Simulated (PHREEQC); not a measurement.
PHREEQC input (ion-association model, phreeqc.dat):

```
SOLUTION 1
  temp 25
  units mol/kgw
  pH 7 charge
  S(6) 0.246
  Zn 0.086
  Na 0.0056
END
```

Output:

```
Initial solution 1.

-----------------------------Solution composition------------------------------

	Elements           Molality       Moles

	Na                5.600e-03   5.600e-03
	S(6)              2.460e-01   2.460e-01
	Zn                8.600e-02   8.600e-02

----------------------------Description of solution----------------------------

                                       pH  =   0.921      Charge balance
                                       pe  =   4.000
    Specific Conductance (µS/cm,  25°C)  = 52954
                        Density (g/cm³)  =   1.02005
                               Volume (L)  =   1.00946
                        Activity of water  =   0.992
                 Ionic strength (mol/kgw)  =   3.649e-01
                       Mass of water (kg)  =   1.000e+00
                 Total alkalinity (eq/kg)  =  -3.144e-01
                       Temperature (°C)  =  25.00
                  Electrical balance (eq)  =   2.070e-12
 Percent error, 100*(Cat-|An|)/(Cat+|An|)  =   0.00
                               Iterations  =   9
                                  Total H  = 1.113268e+02
                                  Total O  = 5.649022e+01

----------------------------Distribution of species----------------------------

                                               Log       Log       Log    mole V
   Species          Molality    Activity  Molality  Activity     Gamma  cm³/mol

   H+              1.547e-01   1.199e-01    -0.810    -0.921    -0.111      0.00
   OH-             1.273e-13   8.374e-14   -12.895   -13.077    -0.182     -3.17
   H2O             5.551e+01   9.924e-01     1.744    -0.003     0.000     18.07
H(0)          1.873e-13
   H2              9.364e-14   1.018e-13   -13.029   -12.992     0.036     28.61
Na            5.600e-03
   Na+             5.328e-03   3.857e-03    -2.273    -2.414    -0.140     -0.75
   NaSO4-          2.724e-04   1.934e-04    -3.565    -3.714    -0.149     19.07
   NaOH            2.969e-26   3.230e-26   -25.527   -25.491     0.036     (0)
O(0)          0.000e+00
   O2              0.000e+00   0.000e+00   -66.439   -66.403     0.036     30.40
S(6)          2.460e-01
   HSO4-           1.597e-01   1.167e-01    -0.797    -0.933    -0.136     40.79
   SO4-2           4.300e-02   1.001e-02    -1.367    -2.000    -0.633     16.67
   ZnSO4           2.657e-02   2.890e-02    -1.576    -1.539     0.036     21.71
   Zn(SO4)2-2      8.242e-03   2.350e-03    -2.084    -2.629    -0.545     -8.27
   NaSO4-          2.724e-04   1.934e-04    -3.565    -3.714    -0.149     19.07
Zn            8.600e-02
   Zn+2            5.119e-02   1.232e-02    -1.291    -1.909    -0.619    -24.30
   ZnSO4           2.657e-02   2.890e-02    -1.576    -1.539     0.036     21.71
   Zn(SO4)2-2      8.242e-03   2.350e-03    -2.084    -2.629    -0.545     -8.27
   ZnOH+           1.529e-10   1.118e-10    -9.815    -9.952    -0.136     (0)
   Zn(OH)2         9.761e-18   1.062e-17   -17.010   -16.974     0.036     (0)
   Zn(OH)3-        3.801e-28   2.778e-28   -27.420   -27.556    -0.136     (0)
   Zn(OH)4-2       1.277e-39   3.643e-40   -38.894   -39.439    -0.545     (0)

------------------------------Saturation indices-------------------------------

  Phase               SI** log IAP   log K(298 K,   1 atm)

  H2(g)            -9.89    -12.99   -3.10  H2
  H2O(g)           -1.51     -0.00    1.50  H2O
  O2(g)           -63.51    -66.40   -2.89  O2
  Zn(OH)2(e)      -11.57     -0.07   11.50  Zn(OH)2

**For a gas, SI = log10(fugacity). Fugacity = pressure * phi / 1 atm.
  For ideal gases, phi = 1.
```

This is a speciation only: nothing precipitates in the calculation. Rows of some solids may be left out of the saturation table. The pe isn't typed and stays at its default of 4, so the indices of metals, sulfur and redox gases mean little. The printed conductance leaves out ions that have no diffusion coefficient in the database.
